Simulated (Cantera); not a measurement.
**Carbon deposition, reforming and gasification: CO + NH3 + H2**

Charge: 1 mol CO, 1.2 mol NH3, 1.3 mol H2, at 0.0133 bar.

These are equilibrium values from Cantera (NASA tables, ideal gas, pure condensed phases), not measurements of a reactor. Candidate condensed phases: C, C6H6, C7H8, C8H18, H2O; 136 gas species. Kinetics and transport are ignored.

From 648 K to 1048 K the condensed part is C(graphite). From 1248 K to 2648 K nothing is condensed. The main C-bearing gas is CH4 at 648 K and CO at 2648 K.

| T (K) | x H2 | x H | x CO | x H2O | x N2 | x CH4 | x CO2 | n C(graphite) |
|---|---|---|---|---|---|---|---|---|
| 648 | 0.508 | <1e-12 | 0.00920 | 0.172 | 0.168 | 0.0939 | 0.0495 | 0.455 |
| 848 | 0.657 | 1.34e-10 | 0.185 | 0.0120 | 0.131 | 0.00369 | 0.0105 | 0.0859 |
| 1048 | 0.659 | 5.43e-8 | 0.212 | 0.000349 | 0.128 | 0.000338 | 0.000133 | 0.000662 |
| 1248 | 0.659 | 3.28e-6 | 0.213 | 4.91e-5 | 0.128 | 3.79e-5 | 1.02e-5 | 0 |
| 1448 | 0.659 | 6.48e-5 | 0.213 | 3.12e-5 | 0.128 | 2.94e-6 | 4.24e-6 | 0 |
| 1648 | 0.659 | 0.000626 | 0.213 | 3.02e-5 | 0.128 | 3.13e-7 | 3.04e-6 | 0 |
| 1848 | 0.656 | 0.00372 | 0.212 | 3.01e-5 | 0.127 | 5.28e-8 | 2.43e-6 | 0 |
| 2048 | 0.647 | 0.0156 | 0.211 | 2.99e-5 | 0.127 | 1.24e-8 | 2.05e-6 | 0 |
| 2248 | 0.618 | 0.0500 | 0.207 | 2.87e-5 | 0.124 | 3.52e-9 | 1.77e-6 | 0 |
| 2448 | 0.553 | 0.128 | 0.199 | 2.56e-5 | 0.119 | 1.06e-9 | 1.52e-6 | 0 |
| 2648 | 0.438 | 0.267 | 0.184 | 1.95e-5 | 0.111 | 2.92e-10 | 1.25e-6 | 0 |
x: gas mole fraction; n: condensed amount in mol.
